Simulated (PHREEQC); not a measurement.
Predominance of Pb at 40 °C: total Pb 5e-05 mol/kgw, in an inert sodium salt; pH is set by adding NaOH or an inert acid, and the ionic strength runs from 0.010 to 0.53 mol/kgw over the map. No CO2 enters from the air. The second axis is log10 of total S(6) in mol/kgw; Pb is present as Pb, under 0.21 atm of O2. Only these solids could form: Litharge, Anglesite, Larnakite.  Each point names the form that holds most of the Pb.

Equilibrium calculation in PHREEQC: ion-association model, wateq4f.dat.

```
log total S(6) | pH from 1 to 9 in steps of 0.67
  -0.9 | 3  3  3  3  3  3  3  3  3  2  2  2  2
  -1.4 | 1  3  3  3  3  3  3  3  3  2  2  2  2
  -1.9 | 1  1  3  3  3  3  3  3  2  2  2  2  2
  -2.4 | 1  1  1  1  3  3  3  3  2  2  2  2  2
  -2.9 | 1  1  1  1  1  1  1  1  2  2  2  2  2
  -3.4 | 1  1  1  1  1  1  1  1  1  2  2  2  2
  -3.9 | 1  1  1  1  1  1  1  1  1  2  2  2  2
  -4.4 | 1  1  1  1  1  1  1  1  1  2  2  2  2
  -4.9 | 1  1  1  1  1  1  1  1  1  1  2  2  2
  -5.4 | 1  1  1  1  1  1  1  1  1  1  1  4  5
  -5.9 | 1  1  1  1  1  1  1  1  1  1  1  4  5
  -6.4 | 1  1  1  1  1  1  1  1  1  1  1  4  5
  -6.9 | 1  1  1  1  1  1  1  1  1  1  1  4  5
```

Key: 1 = Pb+2, 2 = Larnakite (solid), 3 = Anglesite (solid), 4 = PbOH+, 5 = Pb3(OH)4+2.

Phases and species missing from the database can't appear, and slow reactions may keep a real system off this map. At this temperature some constants are extrapolated from 25 °C, and those without enthalpy data are left unchanged.
